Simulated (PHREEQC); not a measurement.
A solution holds 0.013 mol Fe(NO3)3 per kg of water, at 25 °C. Closed to the air; pH follows from the charge balance.

Equilibrium calculation in PHREEQC: ion-association model, phreeqc.dat.

Question: Give the saturation index SI = log(IAP/K) of Hematite (Fe2O3), Fe(OH)3(a) (Fe(OH)3), Goethite (FeOOH), before anything precipitates. Which could form?

Answer: Hematite +11.48; Fe(OH)3(a) -1.16; Goethite +4.74. Supersaturated: Hematite, Goethite. (pH 2.21.)

A positive SI says that a solid can form, not how fast.
